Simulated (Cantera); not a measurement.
Predominance diagram of Li at 675 K against the partial pressures of N2 and Cl2 (log10, bar). Cantera with NASA thermochemical tables; ideal gases at 1 bar, condensed phases pure. Candidates: Li(l), LiCl(s), Li3N(s). Only these pure phases compete in this equilibrium. 

```
log p(Cl2) \ log p(N2)
        columns: -27, -25.7, -24.3, -23, -21.7, -20.3, -19, -17.7, -16.3, -15, -13.7, -12.3, -11, -9.7, -8.3, -7, -5.7, -4.3, -3, -1.7, -0.3, 1
      0  A A A A A A A A A A A A A A A A A A A A A A
   -5.6  A A A A A A A A A A A A A A A A A A A A A A
  -11.2  A A A A A A A A A A A A A A A A A A A A A A
  -16.8  A A A A A A A A A A A A A A A A A A A A A A
  -22.3  A A A A A A A A A A A A A A A A A A A A A A
  -27.9  A A A A A A A A A A A A A A A A A A A A A A
  -33.5  A A A A A A A A A A A A A A A A A A A A A A
  -39.1  A A A A A A A A A A A A A A A A A A A A A A
  -44.7  A A A A A A A A A A A A A A A A A A A A A A
  -50.2  A A A A A A A A A A A A A A A A A A A A A A
  -55.8  B B B B B B B B B B B B C C C C C C C C C C
  -61.4  B B B B B B B B B B B B C C C C C C C C C C
    -67  B B B B B B B B B B B B C C C C C C C C C C
```

A: LiCl(s); B: Li(l); C: Li3N(s).
